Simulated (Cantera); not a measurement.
Cantera with NASA thermochemical tables; ideal gases at 1 bar, condensed phases pure. Values are per mole of reaction as written; species without (g) are pure solids or liquids, kept so even where they would boil at 1 bar.

5 O(g) + Cr2N ⇌ Cr2O3 + NO2(g)

```json
[
 {"T (K)": "925", "ΔH° (kJ)": "…", "ΔS° (J/K)": "…", "ΔG° (kJ)": "…", "log10 K": "…"},
 {"T (K)": "975", "ΔH° (kJ)": "-2234.1", "ΔS° (J/K)": "-574.0", "ΔG° (kJ)": "-1674.4", "log10 K": "89.70"},
 {"T (K)": "1025", "ΔH° (kJ)": "-2234.8", "ΔS° (J/K)": "-574.7", "ΔG° (kJ)": "-1645.7", "log10 K": "83.86"},
 {"T (K)": "1075", "ΔH° (kJ)": "…", "ΔS° (J/K)": "…", "ΔG° (kJ)": "…", "log10 K": "…"},
 {"T (K)": "1125", "ΔH° (kJ)": "…", "ΔS° (J/K)": "…", "ΔG° (kJ)": "…", "log10 K": "…"},
 {"T (K)": "1175", "ΔH° (kJ)": "-2237.2", "ΔS° (J/K)": "-576.9", "ΔG° (kJ)": "-1559.3", "log10 K": "69.32"},
 {"T (K)": "1225", "ΔH° (kJ)": "-2238.0", "ΔS° (J/K)": "-577.6", "ΔG° (kJ)": "-1530.5", "log10 K": "65.26"},
 {"T (K)": "1275", "ΔH° (kJ)": "…", "ΔS° (J/K)": "…", "ΔG° (kJ)": "…", "log10 K": "…"}
]
```

Q: Complete the blanks.

A: 
- 925, ΔH° (kJ): -2233.3
- 925, ΔS° (J/K): -573.2
- 925, ΔG° (kJ): -1703.1
- 925, log10 K: 96.17
- 1075, ΔH° (kJ): -2235.6
- 1075, ΔS° (J/K): -575.5
- 1075, ΔG° (kJ): -1617.0
- 1075, log10 K: 78.57
- 1125, ΔH° (kJ): -2236.4
- 1125, ΔS° (J/K): -576.2
- 1125, ΔG° (kJ): -1588.2
- 1125, log10 K: 73.74
- 1275, ΔH° (kJ): -2238.9
- 1275, ΔS° (J/K): -578.3
- 1275, ΔG° (kJ): -1501.6
- 1275, log10 K: 61.52
